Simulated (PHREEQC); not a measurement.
Part of a PHREEQC output (ion-association model, phreeqc.dat) (species under 1e-09 mol/kgw left out):

```
Initial solution 1.

-----------------------------Solution composition------------------------------

	Elements           Molality       Moles

	Cl                4.800e-03   4.800e-03
	F                 2.800e-03   2.800e-03
	K                 4.800e-03   4.800e-03
	S(6)              2.500e-03   2.500e-03
	Zn                2.500e-03   2.500e-03

----------------------------Description of solution----------------------------

                                       pH  =   3.005      Charge balance
                                       pe  =   4.000
    Specific Conductance (µS/cm,  25°C)  = 1533
                        Density (g/cm³)  =   0.99772
                               Volume (L)  =   1.00311
                        Activity of water  =   1.000
                 Ionic strength (mol/kgw)  =   1.409e-02
                       Mass of water (kg)  =   1.000e+00
                 Total alkalinity (eq/kg)  =  -2.800e-03
                       Temperature (°C)  =  25.00
                  Electrical balance (eq)  =  -1.319e-16
 Percent error, 100*(Cat-|An|)/(Cat+|An|)  =  -0.00
                               Iterations  =   7
                                  Total H  = 1.110152e+02
                                  Total O  = 5.551622e+01

----------------------------Distribution of species----------------------------

                                               Log       Log       Log    mole V
   Species          Molality    Activity  Molality  Activity     Gamma  cm³/mol

   H+              1.096e-03   9.881e-04    -2.960    -3.005    -0.045      0.00
   H2O             5.551e+01   9.997e-01     1.744    -0.000     0.000     18.07
Cl            4.800e-03
   Cl-             4.783e-03   4.235e-03    -2.320    -2.373    -0.053     18.16
   ZnCl+           1.680e-05   1.489e-05    -4.775    -4.827    -0.052    -13.88
   ZnCl2           6.584e-08   6.606e-08    -7.181    -7.180     0.001    102.03
F             2.800e-03
   HF              1.565e-03   1.571e-03    -2.805    -2.804     0.001     12.50
   F-              1.198e-03   1.060e-03    -2.921    -2.975    -0.053     -1.23
   ZnF+            2.204e-05   1.956e-05    -4.657    -4.709    -0.052     (0)
   HF2-            7.198e-06   6.386e-06    -5.143    -5.195    -0.052     22.14
K             4.800e-03
   K+              4.760e-03   4.212e-03    -2.322    -2.375    -0.053      9.08
   KSO4-           4.043e-05   3.603e-05    -4.393    -4.443    -0.050     34.19
S(6)          2.500e-03
   SO4-2           1.944e-03   1.218e-03    -2.711    -2.915    -0.203     14.84
   ZnSO4           3.717e-04   3.729e-04    -3.430    -3.428     0.001     21.71
   HSO4-           1.318e-04   1.170e-04    -3.880    -3.932    -0.052     40.36
   KSO4-           4.043e-05   3.603e-05    -4.393    -4.443    -0.050     34.19
   Zn(SO4)2-2      5.956e-06   3.690e-06    -5.225    -5.433    -0.208    -12.71
Zn            2.500e-03
   Zn+2            2.083e-03   1.306e-03    -2.681    -2.884    -0.203    -25.10
   ZnSO4           3.717e-04   3.729e-04    -3.430    -3.428     0.001     21.71
   ZnF+            2.204e-05   1.956e-05    -4.657    -4.709    -0.052     (0)
   ZnCl+           1.680e-05   1.489e-05    -4.775    -4.827    -0.052    -13.88
   Zn(SO4)2-2      5.956e-06   3.690e-06    -5.225    -5.433    -0.208    -12.71
   ZnCl2           6.584e-08   6.606e-08    -7.181    -7.180     0.001    102.03
   ZnOH+           1.634e-09   1.449e-09    -8.787    -8.839    -0.052     (0)

------------------------------Saturation indices-------------------------------

  Phase               SI** log IAP   log K(298 K,   1 atm)

  H2(g)           -14.06    -17.16   -3.10  H2
  H2O(g)           -1.50     -0.00    1.50  H2O
  O2(g)           -55.17    -58.06   -2.89  O2
  Sylvite          -5.65     -4.75    0.90  KCl
  Zn(OH)2(e)       -8.37      3.13   11.50  Zn(OH)2

**For a gas, SI = log10(fugacity). Fugacity = pressure * phi / 1 atm.
  For ideal gases, phi = 1.
```

What share of the S does its main species hold, and what mean charge does dissolved S carry?

SO4-2 holds 78 % of the S; over all its species the charge per S is -1.63.

This is a speciation only: nothing precipitates in the calculation. Rows of some solids may be left out of the saturation table. The pe isn't typed and stays at its default of 4, so the indices of metals, sulfur and redox gases mean little.
